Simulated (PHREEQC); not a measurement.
**Acid mine or pickling water: an equilibrium model**

Synthetic water in mmol/kgw, 25 °C, pH 2.66, pe 9.3: Na 2.45; K 0.0808; Ca 1.39; Mg 0.154; Cl 0.517; S(6) 4.81; O(0) (counted as O atoms) 0.0871; Mn(2) 0.00261; B 0.0013; Li 0.00666; Cu(2) 0.114; Ba 0.013.

Valence states are taken as typed.

Computed with PHREEQC (ion-association model, phreeqc.dat).

Each row changes one thing in this solution. No solid was allowed to form.

| case | ionic strength (mol/kgw) | SO4-2 (mol/kgw) | Ca+2 (mol/kgw) | HSO4- (mol/kgw) | CaSO4 (mol/kgw) | Mg+2 (mol/kgw) | SI of Gypsum (CaSO4:2H2O) | SI of Barite (BaSO4) |
|---|---|---|---|---|---|---|---|---|
| as made | 0.0133 | 0.00382 | 0.00109 | 0.000579 | 0.000298 | 0.000113 | -1.19 | +1.89 |
| Ba from 0.013 to 0.0065 mmol/kgw | 0.0133 | 0.00382 | 0.00109 | 0.000579 | 0.000298 | 0.000113 | -1.19 | +1.59 |
| all concentrations times 3 at the same typed pH | (withheld) | 0.0110 | 0.00274 | (withheld) | 0.00140 | 0.000274 | -0.52 | (withheld) |
| temperature from 25 to 80 °C at the same typed pH | (withheld) | 0.00272 | 0.00109 | 0.00166 | (withheld) | 8.48e-5 | -1.20 | +1.45 |

Q: Some entries are withheld; supply them.

A: 
- all concentrations times 3 at the same typed pH, ionic strength (mol/kgw): 0.0351
- all concentrations times 3 at the same typed pH, HSO4- (mol/kgw): 0.00142
- all concentrations times 3 at the same typed pH, SI of Barite (BaSO4): +2.50
- temperature from 25 to 80 °C at the same typed pH, ionic strength (mol/kgw): 0.0116
- temperature from 25 to 80 °C at the same typed pH, CaSO4 (mol/kgw): 0.000287

Some of these states are supersaturated (in Barite, for instance). Away from 25 °C the constants follow the database's enthalpies or fits; those with neither stay at their 25 °C values.
